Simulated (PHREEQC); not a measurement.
PHREEQC input (Pitzer model, pitzer.dat):

```
SOLUTION 1
  temp 25
  units mol/kgw
  pH 7 charge
  S(6) 1.1
  Na 2.2
  Cl 0.28
  Mg 0.14
SOLUTION 2
  temp 25
  units mol/kgw
  pH 7 charge
  Na 0.026
  Si 9.5e-05
END
SELECTED_OUTPUT 1
  -reset false
  -pH true
  -pe true
  -ionic_strength true
  -water true
  -totals Cl Mg Na S Si
  -molalities H+ Na+ Mg+2 Cl- SO4-2 H4SiO4 OH- HSO4- MgOH+ H3SiO4-
    H2SiO4-2
  -equilibrium_phases Bischofite Bloedite Brucite Epsomite Halite Hexahydrite Kieserite Mirabilite SiO2(a) Thenardite
    MgCl2_4H2O
PRINT
  -reset false
MIX 1
  1 1
  2 0
EQUILIBRIUM_PHASES 1
  Bischofite 0 0
  Bloedite 0 0
  Brucite 0 0
  Epsomite 0 0
  Halite 0 0
  Hexahydrite 0 0
  Kieserite 0 0
  Mirabilite 0 0
  SiO2(a) 0 0
  Thenardite 0 0
  MgCl2_4H2O 0 0
END
# ... the last block is repeated for the other 20 points of share of solution B
```

Selected output (columns that matter, 9 of 21 rows; share of solution B added in front):

```
share of solution B	pH	mu	Cl	Mg	Na	S	Si	m_H+	m_Na+	m_Mg+2	m_Cl-	m_SO4-2	m_H4SiO4	Brucite
0	7.0038	3.72	0.28	0.14	2.2	1.1	0	1.8808e-07	2.2	0.14	0.28	1.1	0	0
0.1	9.5331	3.3467	0.252	0.12482	1.9826	0.99	9.5e-06	5.7269e-10	1.9826	0.12466	0.252	0.99	3.278e-06	0.0011766
0.25	9.581	2.7868	0.21	0.10187	1.6565	0.825	2.375e-05	5.2992e-10	1.6565	0.10173	0.21	0.825	8.1439e-06	0.0031311
0.4	9.6351	2.2269	0.168	0.078915	1.3304	0.66	3.8e-05	4.7525e-10	1.3304	0.078797	0.168	0.66	1.2915e-05	0.0050847
0.5	9.6772	1.8536	0.14	0.063614	1.113	0.55	4.75e-05	4.3076e-10	1.113	0.063512	0.14	0.55	1.599e-05	0.0063864
0.6	9.7277	1.4804	0.112	0.048313	0.8956	0.44	5.7e-05	3.7807e-10	0.8956	0.048227	0.112	0.44	1.8879e-05	0.0076874
0.75	9.8401	0.92048	0.07	0.025365	0.5695	0.275	7.125e-05	2.7603e-10	0.5695	0.025306	0.07	0.275	2.2191e-05	0.0096352
0.9	10.275	0.36083	0.028	0.0024878	0.2434	0.11	8.55e-05	8.7912e-11	0.2434	0.0024701	0.028	0.11	1.5024e-05	0.011512
1	12.341	0.026019	0	0	0.026	0	9.5e-05	5.3842e-13	0.026	0	0	0	1.962e-07	0
```

Species that the database lacks are ignored. In brines, pH and single-ion activities rest on the MacInnes convention.
